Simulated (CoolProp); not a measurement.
The fluid at 298.15 K and 6.71 MPa is throttled through a valve to 0.867 MPa with no heat exchange. The same conditions are run with several fluids, on thermodynamics alone (safety and materials aside).

Model: reference Helmholtz-energy equation of state of each fluid (c-C4F8 (RC318): Platzer 1990; isopentane: Lemmon 2006; ammonia: Gao 2020; n-undecane: Aleksandrov 2011; R365MFC: Lemmon 2016), in CoolProp. The equations of Platzer and Polt are older, rougher fits.

### Question
Rank c-C4F8 (RC318), isopentane, ammonia, n-undecane, R365MFC by temperature change (K), highest first.

### Answer
n-undecane (+2.5), isopentane (+2.2), R365MFC (+1.7), c-C4F8 (RC318) (+0.9), ammonia (-4.6)

```
fluid                                final phase  final density (kg/m³)
--------------  --------------------------------  ---------------------
c-C4F8 (RC318)                            liquid                   1500
isopentane                                liquid                    614
ammonia         two-phase, vapour fraction 0.021                    214
n-undecane                                liquid                    735
R365MFC                                   liquid                   1260
```
